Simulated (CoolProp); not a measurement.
A single-stage vapour-compression cycle with the fluid: evaporating at 327.15 K (dew point), condensing at 379.15 K (bubble point), superheat 10 K, subcooling 5 K, compressor efficiency 0.75, no pressure losses. The same conditions are run with several fluids, on thermodynamics alone (safety and materials aside).

Values from CoolProp's reference Helmholtz-energy equation of state of each fluid (water: Wagner 2002; R1336mzz(Z): McLinden 2020; R1224YDZ: Akasaka 2023; diethyl ether: Thol 2014; ammonia: Gao 2020; n-heptane: Span 2003).

**Question.** Rank water, R1336mzz(Z), R1224YDZ, diethyl ether, ammonia, n-heptane by cooling COP, highest first.

**Answer.** n-heptane (3.87), water (3.84), diethyl ether (3.75), R1336mzz(Z) (3.57), R1224YDZ (3.51), ammonia (3.45)

| fluid | pressure ratio | discharge temperature (K) | refrigerating effect (kJ/kg) | volumetric capacity (kJ/m³) |
|---|---|---|---|---|
| water | 8.33 | 630.2 | 2190 | 213 |
| R1336mzz(Z) | 3.99 | 379.1 | 101 | 1300 |
| R1224YDZ | 3.54 | 384.4 | 97.6 | 2130 |
| diethyl ether | 3.87 | 381.8 | 239 | 1300 |
| ammonia | 3.12 | 454.1 | 803 | 13200 |
| n-heptane | 5.68 | 379.2 | 249 | 201 |

The compression ends wet for: R1336mzz(Z); n-heptane.
